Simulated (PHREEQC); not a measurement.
Predominance of Cd at 25 °C: total Cd 0.002 mol/kgw, Cl 0.0085, in an inert sodium salt; pH is set by adding NaOH or an inert acid, and the ionic strength runs from 0.14 to 0.53 mol/kgw over the map. No CO2 enters from the air. The second axis is log10 of total C(4) in mol/kgw; Cd is present as Cd, under 0.21 atm of O2. The run lets Cd(OH)2, Otavite, CdOHCl precipitate or redissolve, and no other solid.  Each point names the form that holds most of the Cd.

Equilibrium calculation in PHREEQC: ion-association model, wateq4f.dat.

```
log total C(4) | pH from 2 to 12 in steps of 0.83
    -1 | AAAABBBBBBBBC
 -1.33 | AAAABBBBBBBBC
 -1.67 | AAAABBBBBBBBC
    -2 | AAAABBBBBBBBC
 -2.33 | AAAABBBBBBBBC
 -2.67 | AAAAABBBBBBCC
    -3 | AAAAABBBBBCCC
 -3.33 | AAAAAAAACCCCC
 -3.67 | AAAAAAAACCCCC
    -4 | AAAAAAAACCCCC
 -4.33 | AAAAAAAACCCCC
 -4.67 | AAAAAAAACCCCC
    -5 | AAAAAAAACCCCC
```

Key: A = Cd+2, B = Otavite (solid), C = Cd(OH)2 (solid).

Phases and species missing from the database can't appear, and slow reactions may keep a real system off this map.
